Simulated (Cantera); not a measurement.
# Premixed flame

A freely propagating, adiabatic, planar premixed flame of 8.96 % C2H4, 20.7 % O2, 70.3 % N2, equivalence ratio 1.3, unburnt at 425 K and 2.40 bar; multicomponent+Soret transport, grid criteria slope 0.08 and curve 0.16, no radiation.

Cantera simulation using GRI-Mech 3.0 (53 species, 325 reactions); the numbers are that mechanism's predictions, not measurements. GRI-Mech 3.0 was tuned for natural gas; its chemistry of ethylene as a main component is partial and can be far from experiment. Burning velocities carry a grid error of a few per cent, more on coarse grids.

```tsv
z (mm)	T (K)	u (m/s)	x C2H4	x O2	x NO2	x CH2O	x HO2	x H2
-0.278	425	1.52	0.0896	0.207	<1e-8	1.30e-8	4.01e-8	0.000294
-0.185	425	1.53	0.0895	0.207	<1e-8	3.53e-7	7.50e-7	0.00108
-0.139	427	1.53	0.0894	0.206	<1e-8	2.56e-6	4.40e-6	0.00233
-0.0927	444	1.60	0.0889	0.205	3.24e-8	4.53e-5	5.28e-5	0.00573
-0.0464	755	2.78	0.0774	0.179	3.81e-7	0.00135	0.000878	0.0161
-0.0232	1236	4.65	0.0502	0.133	1.75e-7	0.00254	0.00113	0.0254
0	1696	6.56	0.0185	0.0819	4.00e-8	0.00127	0.000472	0.0332
0.0232	1995	7.83	0.00319	0.0453	<1e-8	0.000395	9.00e-5	0.0344
0.0464	2140	8.42	0.000262	0.0248	<1e-8	0.000127	2.02e-5	0.0318
0.0927	2217	8.69	5.14e-7	0.0104	<1e-8	4.23e-6	5.36e-6	0.0288
0.185	2266	8.82	<1e-8	0.00580	<1e-8	<1e-8	3.19e-6	0.0297
0.371	2322	9.00	<1e-8	0.00418	<1e-8	<1e-8	2.27e-6	0.0298
0.742	2383	9.20	<1e-8	0.00278	1.03e-8	<1e-8	1.47e-6	0.0291
```
x: mole fraction of selected species; z is measured from the peak of heat release.

| Quantity | Value |
|---|---|
| laminar burning velocity | 152 cm/s |
| thermal thickness | 0.0927 mm |
| peak x(CH2O) | 0.00255 |
| peak x(HO2) | 0.00117 |
| peak x(H2) | 0.0347 |
| grid points | 153 |
